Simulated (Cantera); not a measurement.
Cantera run:

```python
import numpy as np
import cantera as ct

gas_names = [...]  # 136 gases of nasa_gas.yaml made of C, H, N, O
cond_names = """
    C(gr) C6H6(L) C7H8(L) C8H18(L),n-octa H2O(s) H2O(L)
""".split()


# ... load() reads the species with a 1 bar reference pressure and builds the phases ...
atoms = {
    'CO': {'C': 1, 'O': 1},
    'NH3': {'N': 1, 'H': 3},
}
top_T = {'C(gr)': 4500}  # K; cautious upper limits of use, not melting points


# ... equilibrate(T, P, feed) seeds the gas with the atoms and calls Mixture.equilibrate('TP', solver="vcs", rtol=1e-11, max_steps=5000) ...
results = []
feed = {'CO': 1, 'NH3': 0.21}  # mol
T = 1500  # K
P = 65  # Pa
mix = equilibrate(T, P, feed)
results.append((T, P, feed, dict(zip(mix.species_names, mix.species_moles))))
print(gas.report(threshold=0.0001))
for i in range(1, mix.n_phases):
    print(f"{mix.phase(i).name:16s} {mix.phase_moles(i):12.5e} mol")
```

It prints:

```
       temperature   1500 K
          pressure   65 Pa
           density   0.00011591 kg/m^3
  mean mol. weight   22.241 kg/kmol
   phase of matter   gas

                          1 kg             1 kmol
                     ---------------   ---------------
          enthalpy       -1.7776e+06       -3.9535e+07  J
   internal energy       -2.3383e+06       -5.2006e+07  J
           entropy             13487        2.9995e+05  J/K
    Gibbs function       -2.2007e+07       -4.8946e+08  J
 heat capacity c_p            1550.6             34486  J/K
 heat capacity c_v            1176.7             26171  J/K

                      mass frac. Y      mole frac. X     chem. pot. / RT
                     ---------------   ---------------   ---------------
                CO           0.88676            0.7041           -43.316
                 H        1.4732e-05        0.00032504           -13.724
                H2          0.020089           0.22163           -27.448
                N2           0.09312          0.073929           -35.955
     [ +132 minor]         1.952e-05        1.4627e-05

C(gr)             0.00000e+00 mol
```

Equilibrium computed with Cantera from the NASA thermochemical tables; the gas is ideal and each condensed phase is pure.
